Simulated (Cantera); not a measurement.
# Counterflow diffusion flame

A counterflow diffusion flame at 0.878 atm, nozzles 20 mm apart: fuel side C₂H₆ : N₂ = 1 : 1.6 (molar parts) at 475 K, oxidiser side O₂ : N₂ = 0.21 : 0.79 (molar parts) at 800 K, fuel mass flux 1.1 times the oxidiser's; mixture-averaged transport, no radiation.

Computed with Cantera and GRI-Mech 3.0 (53 species, 325 reactions). GRI-Mech 3.0 has no aromatics or soot, which form on the fuel side of real flames. The maximum strain rate includes the flame's own expansion and is several times the mean.

```
oxidiser flux (kg/m²/s)  max strain (1/s)  mean strain (1/s)  T max (K)  peak x OH  peak x H  peak x NO  peak x CO  peak x C₂H₂
-----------------------  ----------------  -----------------  ---------  ---------  --------  ---------  ---------  -----------
0.22                                  211               47.1       2103    0.00824   0.00481   0.000311     0.0616       0.0317
0.32                                  299               68.6       2081    0.00826   0.00517   0.000290     0.0612       0.0301
0.47                                  427                101       2059    0.00820   0.00551   0.000265     0.0607       0.0284
0.68                                  603                146       2037    0.00809   0.00582   0.000237     0.0604       0.0267
0.99                                  853                212       2015    0.00793   0.00610   0.000207     0.0603       0.0248
1.4                                  1180                300       1992    0.00768   0.00627   0.000174     0.0604       0.0227
2.1                                  1710                450       1960    0.00726   0.00634   0.000133     0.0609       0.0198
3                                    2380                643       1926    0.00673   0.00621    9.50e-5     0.0618       0.0168
```
x: mole fraction; the columns are a selection and need not sum to one.
